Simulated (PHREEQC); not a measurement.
PHREEQC input (ion-association model, wateq4f.dat):

```
SOLUTION 1
  temp 25
  units mol/kgw
  pH 7 charge
  Cl 0.22
  S(6) 0.00065
  Li 0.00024
  Na 0.00106
END
```

Output (species under 1e-10 mol/kgw left out):

```
Initial solution 1.

-----------------------------Solution composition------------------------------

	Elements           Molality       Moles

	Cl                2.200e-01   2.200e-01
	Li                2.400e-04   2.400e-04
	Na                1.060e-03   1.060e-03
	S(6)              6.500e-04   6.500e-04

----------------------------Description of solution----------------------------

                                       pH  =   0.759      Charge balance
                                       pe  =   4.000
                        Activity of water  =   0.992
                 Ionic strength (mol/kgw)  =   2.208e-01
                       Mass of water (kg)  =   1.000e+00
                 Total alkalinity (eq/kg)  =  -2.200e-01
                       Temperature (°C)  =  25.00
                  Electrical balance (eq)  =   7.148e-17
 Percent error, 100*(Cat-|An|)/(Cat+|An|)  =   0.00
                               Iterations  =   9
                                  Total H  = 1.112324e+02
                                  Total O  = 5.550882e+01

----------------------------Distribution of species----------------------------

                                               Log       Log       Log    mole V
   Species          Molality    Activity  Molality  Activity     Gamma  cm³/mol

   H+              2.194e-01   1.742e-01    -0.659    -0.759    -0.100      0.00
   H2O             5.551e+01   9.925e-01     1.744    -0.003     0.000     18.07
Cl            2.200e-01
   Cl-             2.200e-01   1.549e-01    -0.658    -0.810    -0.152     (0)
Li            2.400e-04
   Li+             2.400e-04   1.802e-04    -3.620    -3.744    -0.124     (0)
   LiSO4-          2.585e-08   1.893e-08    -7.588    -7.723    -0.135     (0)
Na            1.060e-03
   Na+             1.060e-03   7.828e-04    -2.975    -3.106    -0.132     (0)
   NaSO4-          1.276e-07   9.442e-08    -6.894    -7.025    -0.131     (0)
S(6)          6.500e-04
   HSO4-           5.645e-04   4.076e-04    -3.248    -3.390    -0.141     (0)
   SO4-2           8.538e-05   2.407e-05    -4.069    -4.619    -0.550     (0)
   NaSO4-          1.276e-07   9.442e-08    -6.894    -7.025    -0.131     (0)
   LiSO4-          2.585e-08   1.893e-08    -7.588    -7.723    -0.135     (0)

------------------------------Saturation indices-------------------------------

  Phase               SI** log IAP   log K(298 K,   1 atm)

  H2(g)            -9.52    -12.67   -3.15  H2
  H2O(g)           -1.51     -0.00    1.51  H2O
  Halite           -5.50     -3.92    1.58  NaCl
  Mirabilite       -9.75    -10.86   -1.11  Na2SO4:10H2O
  O2(g)           -64.16    -67.05   -2.89  O2
  Thenardite      -10.65    -10.83   -0.18  Na2SO4

**For a gas, SI = log10(fugacity). Fugacity = pressure * phi / 1 atm.
  For ideal gases, phi = 1.
```

This is a speciation only: nothing precipitates in the calculation. Rows of some solids may be left out of the saturation table. The pe isn't typed and stays at its default of 4, so the indices of metals, sulfur and redox gases mean little.
